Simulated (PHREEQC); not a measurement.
PHREEQC input (ion-association model, phreeqc.dat):

```
SOLUTION 1
  temp 25
  units mol/kgw
  pH 7 charge
  S(6) 0.05655
  Cu(2) 0.00026
  Mg 0.00029
END
```

Output (species under 1e-12 mol/kgw left out):

```
Initial solution 1.

-----------------------------Solution composition------------------------------

	Elements           Molality       Moles

	Cu(2)             2.600e-04   2.600e-04
	Mg                2.900e-04   2.900e-04
	S(6)              5.655e-02   5.655e-02

----------------------------Description of solution----------------------------

                                       pH  =   1.233      Charge balance
                                       pe  =   4.000
    Specific Conductance (µS/cm,  25°C)  = 24186
                        Density (g/cm³)  =   1.00069
                               Volume (L)  =   1.00487
                        Activity of water  =   0.998
                 Ionic strength (mol/kgw)  =   8.624e-02
                       Mass of water (kg)  =   1.000e+00
                 Total alkalinity (eq/kg)  =  -1.120e-01
                       Temperature (°C)  =  25.00
                  Electrical balance (eq)  =  -2.560e-14
 Percent error, 100*(Cat-|An|)/(Cat+|An|)  =  -0.00
                               Iterations  =   9
                                  Total H  = 1.111244e+02
                                  Total O  = 5.573242e+01

----------------------------Distribution of species----------------------------

                                               Log       Log       Log    mole V
   Species          Molality    Activity  Molality  Activity     Gamma  cm³/mol

   H+              7.040e-02   5.853e-02    -1.152    -1.233    -0.080      0.00
   H2O             5.551e+01   9.978e-01     1.744    -0.001     0.000     18.07
Cu(2)         2.600e-04
   Cu+2            1.754e-04   7.321e-05    -3.756    -4.135    -0.379    -25.99
   CuSO4           8.460e-05   8.629e-05    -4.073    -4.064     0.009     13.09
   CuOH+           1.601e-11   1.248e-11   -10.796   -10.904    -0.108     (0)
Mg            2.900e-04
   Mg+2            1.858e-04   7.851e-05    -3.731    -4.105    -0.374    -21.18
   MgSO4           1.042e-04   1.063e-04    -3.982    -3.974     0.009      5.84
S(6)          5.655e-02
   HSO4-           4.160e-02   3.285e-02    -1.381    -1.483    -0.103     40.52
   SO4-2           1.476e-02   5.773e-03    -1.831    -2.239    -0.408     15.50
   MgSO4           1.042e-04   1.063e-04    -3.982    -3.974     0.009      5.84
   CuSO4           8.460e-05   8.629e-05    -4.073    -4.064     0.009     13.09

------------------------------Saturation indices-------------------------------

  Phase               SI** log IAP   log K(298 K,   1 atm)

  H2(g)           -10.51    -13.62   -3.10  H2
  H2O(g)           -1.50     -0.00    1.50  H2O
  O2(g)           -62.26    -65.15   -2.89  O2

**For a gas, SI = log10(fugacity). Fugacity = pressure * phi / 1 atm.
  For ideal gases, phi = 1.
```

Precipitation was switched off in this run. Rows of some solids may be left out of the saturation table. The pe isn't typed and stays at its default of 4, so the indices of metals, sulfur and redox gases mean little.
